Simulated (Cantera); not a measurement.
An adiabatic, constant-pressure homogeneous reactor starts with C₂H₄ : O₂ : N₂ = 1 : 1.36 : 5.13 (molar parts), equivalence ratio 2.2, at 1400 K and 9.87 atm.

Detailed kinetics in Cantera: GRI-Mech 3.0 (53 species, 325 reactions). GRI-Mech 3.0 was tuned for natural gas; its chemistry of ethylene as a main component is partial and can be far from experiment.

### Question
Predict: time of steepest temperature rise; temperature at 0.200 s; equilibrium temperature; x(O₂) at 0.200 s; x(NO) at 0.200 s; x(CH₄) at 0.200 s; x(CO₂) at 0.200 s; x(CO) at 0.200 s.

### Answer
| Item | Result |
|---|---|
| time of steepest temperature rise | 14.8 µs |
| temperature at 0.200 s | 2678 K |
| equilibrium temperature | 2678 K |
| x(O₂) at 0.200 s | 3.32e-6 (gas-phase equilibrium 3.32e-6) |
| x(NO) at 0.200 s | 0.000104 (gas-phase equilibrium 0.000104) |
| x(CH₄) at 0.200 s | 1.77e-9 (gas-phase equilibrium 1.96e-9) |
| x(CO₂) at 0.200 s | 0.0132 (gas-phase equilibrium 0.0132) |
| x(CO) at 0.200 s | 0.205 (gas-phase equilibrium 0.205) |
